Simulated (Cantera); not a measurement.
A freely propagating, adiabatic, planar premixed flame of 6.70 % C2H6, 19.6 % O2, 73.7 % N2, equivalence ratio 1.2, unburnt at 698 K and 10.0 bar; mixture-averaged transport, grid criteria slope 0.08 and curve 0.16, no radiation.

Cantera simulation using GRI-Mech 3.0 (53 species, 325 reactions); the numbers are that mechanism's predictions, not measurements. Burning velocities carry a grid error of a few per cent, more on coarse grids.

Task: Predict: laminar burning velocity; thermal thickness; peak x(H2); peak x(HCN); peak x(HCO).

Result: 
| Quantity | Result |
|---|---|
| laminar burning velocity | 109 cm/s |
| thermal thickness | 0.0396 mm |
| peak x(H2) | 0.0293 |
| peak x(HCN) | 2.17e-5 |
| peak x(HCO) | 5.05e-5 |
